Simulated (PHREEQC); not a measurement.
A made-up water analysis in mmol/kgw, 55 °C, pH 7.43: Na 108; K 3.17; Ca 1.72; Mg 3.7; Cl 100; S(6) 16.5; Alkalinity (meq/kgw) 2.1; Si 0.256; Ba 0.02.

Valence states are taken as typed.

Equilibrium calculation in PHREEQC: Pitzer model, pitzer.dat.

Task: The ionic strength comes out as 0.150 mol/kgw. What activity coefficients do Mg+2, SO4-2, K+, OH-, CO3-2 get?

Result: Mg+2 0.27, SO4-2 0.24, K+ 0.73, OH- 0.71, CO3-2 0.25. Single-ion values are on the MacInnes scale.

No solid was allowed to form. Examples of supersaturated solids here: Barite. Others may be too. At this temperature some constants are extrapolated from 25 °C, and those without enthalpy data are left unchanged.
